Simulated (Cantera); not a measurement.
Cantera with NASA thermochemical tables; ideal gases at 1 bar, condensed phases pure. Values are per mole of reaction as written; species without (g) are pure solids or liquids, kept so even where they would boil at 1 bar. The tables' values for SiF₂ are old estimates. The tables hold silica as quartz up to 1696 K and as liquid above; real silica melts near 1996 K as cristobalite.

Task: Between 300 and 1848 K, where is each reaction favourable under standard conditions?
- 2 SiF₂(g) + 2 O(g) ⇌ SiF₄(g) + SiO₂
- Si + 2 F(g) ⇌ SiF₂(g)

Result: 
- 2 SiF₂(g) + 2 O(g) ⇌ SiF₄(g) + SiO₂: ΔG° is -1695 kJ at 300 K and -918 kJ at 1848 K; it stays negative (K > 1). ΔH° is -1813 kJ and ΔS° -484 J/K at 1848 K.
- Si + 2 F(g) ⇌ SiF₂(g): ΔG° is -723 kJ at 300 K and -565 kJ at 1848 K; it stays negative (K > 1). ΔH° is -819 kJ and ΔS° -137 J/K at 1848 K.
